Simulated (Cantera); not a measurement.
A closed system holds: 1 mol Ti(NMe2)4, 2.5 mol H2, at 1375 K and 28.0 Pa.

Equilibrium computed with Cantera from the NASA thermochemical tables; the gas is ideal and each condensed phase is pure. Candidate condensed phases: C, C6H6, C7H8, C8H18, Ti, TiC, TiN; 93 gas species. The feed counts by its element totals alone. TiC: taken at fixed stoichiometry. Rates play no part.

Base state: H2 0.879, N2 0.121, H 0.000192, HCN 0.000132 (mole fractions); condensed: C(graphite) + TiC(s).

Problem. What changes in the equilibrium state with this change: Ti(NMe2)4 replaced by Ti(OiPr)4?

Solution. 
| species | before | after |
|---|---|---|
| H2 | 0.879 | 0.805 |
| CO | 0 | 0.195 |
| H | 0.000192 | 0.000184 |
| N2 | 0.121 | 0 |
| HCN | 0.000132 | 0 |
| C(graphite), mol | 7.00 | 7.00 |
| TiC(s), mol | 1.00 | 1.00 |
Further candidate phases: H2O, TiO, TiO2, Ti2O3, Ti3O5, Ti4O7.
